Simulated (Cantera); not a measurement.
## Cu2O + CO + N2 + C (carbothermic reduction)

Input: 1 mol Cu2O, 0.72 mol CO, 0.81 mol N2, 0.32 mol C, held at 750 Torr.

Cantera equilibrium calculation (NASA polynomials, part measured and part estimated; ideal gas, pure solids and liquids). Candidate condensed phases: C, Cu, CuO, Cu2O; 27 gas species. The numbers say what is thermodynamically allowed, not how fast it happens.

```json
[
 {"T (°C)": "1725", "log p N2": "-0.36", "log p CO2": "-0.44", "log p Cu": "-2.37", "log p CO": "-0.71", "log p O2": "-5.22", "log p Cu2": "-4.76", "log p NO": "-4.52", "log p O": "-5.79", "n Cu(l)": "1.99"},
 {"T (°C)": "1825", "log p N2": "-0.36", "log p CO2": "-0.44", "log p Cu": "-1.99", "log p CO": "-0.72", "log p O2": "-4.53", "log p Cu2": "-4.24", "log p NO": "-4.06", "log p O": "-5.13", "n Cu(l)": "1.98"},
 {"T (°C)": "1925", "log p N2": "-0.37", "log p CO2": "-0.45", "log p Cu": "-1.64", "log p CO": "-0.72", "log p O2": "-3.90", "log p Cu2": "-3.76", "log p NO": "-3.65", "log p O": "-4.53", "n Cu(l)": "1.96"},
 {"T (°C)": "2025", "log p N2": "-0.38", "log p CO2": "-0.46", "log p Cu": "-1.32", "log p CO": "-0.73", "log p O2": "-3.34", "log p Cu2": "-3.33", "log p NO": "-3.28", "log p O": "-3.98", "n Cu(l)": "1.91"},
 {"T (°C)": "2125", "log p N2": "-0.40", "log p CO2": "-0.48", "log p Cu": "-1.03", "log p CO": "-0.74", "log p O2": "-2.84", "log p Cu2": "-2.94", "log p NO": "-2.95", "log p O": "-3.49", "n Cu(l)": "1.81"},
 {"T (°C)": "2225", "log p N2": "-0.45", "log p CO2": "-0.54", "log p Cu": "-0.77", "log p CO": "-0.77", "log p O2": "-2.42", "log p Cu2": "-2.58", "log p NO": "-2.68", "log p O": "-3.05", "n Cu(l)": "1.60"},
 {"T (°C)": "2325", "log p N2": "-0.53", "log p CO2": "-0.64", "log p Cu": "-0.53", "log p CO": "-0.81", "log p O2": "-2.10", "log p Cu2": "-2.25", "log p NO": "-2.49", "log p O": "-2.69", "n Cu(l)": "1.16"}
]
```
log p: log10 of the partial pressure in bar; n: condensed amount in mol.

From 1725 °C to 2325 °C the condensed part is Cu(l). The main Cu-bearing gas is Cu throughout. The share of Cu in condensed phases is highest at 1725 °C (99.6 %) and lowest at 2325 °C (57.8 %).
